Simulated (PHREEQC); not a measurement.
PHREEQC input (ion-association model, wateq4f.dat):

```
SOLUTION 1
  temp 25
  units mol/kgw
  pH 7 charge
  S(6) 0.1545
  Rb 0.17
  Na 0.134
END
```

Output (species under 1e-12 mol/kgw left out):

```
Initial solution 1.

-----------------------------Solution composition------------------------------

	Elements           Molality       Moles

	Na                1.340e-01   1.340e-01
	Rb                1.700e-01   1.700e-01
	S(6)              1.545e-01   1.545e-01

----------------------------Description of solution----------------------------

                                       pH  =   3.042      Charge balance
                                       pe  =   4.000
                        Activity of water  =   0.992
                 Ionic strength (mol/kgw)  =   4.211e-01
                       Mass of water (kg)  =   1.000e+00
                 Total alkalinity (eq/kg)  =  -5.000e-03
                       Temperature (°C)  =  25.00
                  Electrical balance (eq)  =   1.122e-11
 Percent error, 100*(Cat-|An|)/(Cat+|An|)  =   0.00
                               Iterations  =   6
                                  Total H  = 1.110174e+02
                                  Total O  = 5.612422e+01

----------------------------Distribution of species----------------------------

                                               Log       Log       Log    mole V
   Species          Molality    Activity  Molality  Activity     Gamma  cm³/mol

   H+              1.180e-03   9.085e-04    -2.928    -3.042    -0.113      0.00
   OH-             1.692e-11   1.094e-11   -10.772   -10.961    -0.190     (0)
   H2O             5.551e+01   9.925e-01     1.744    -0.003     0.000     18.07
Na            1.340e-01
   Na+             1.166e-01   8.311e-02    -0.933    -1.080    -0.147     (0)
   NaSO4-          1.740e-02   1.221e-02    -1.759    -1.913    -0.154     (0)
Rb            1.700e-01
   Rb+             1.700e-01   1.242e-01    -0.770    -0.906    -0.136     (0)
S(6)          1.545e-01
   SO4-2           1.333e-01   2.932e-02    -0.875    -1.533    -0.658     (0)
   NaSO4-          1.740e-02   1.221e-02    -1.759    -1.913    -0.154     (0)
   HSO4-           3.820e-03   2.589e-03    -2.418    -2.587    -0.169     (0)

------------------------------Saturation indices-------------------------------

  Phase               SI** log IAP   log K(298 K,   1 atm)

  H2(g)           -14.08    -17.23   -3.15  H2
  H2O(g)           -1.51     -0.00    1.51  H2O
  Mirabilite       -2.61     -3.73   -1.11  Na2SO4:10H2O
  O2(g)           -55.03    -57.92   -2.89  O2
  Thenardite       -3.51     -3.69   -0.18  Na2SO4

**For a gas, SI = log10(fugacity). Fugacity = pressure * phi / 1 atm.
  For ideal gases, phi = 1.
```

No solid was allowed to form. Rows of some solids may be left out of the saturation table. The pe isn't typed and stays at its default of 4, so the indices of metals, sulfur and redox gases mean little.
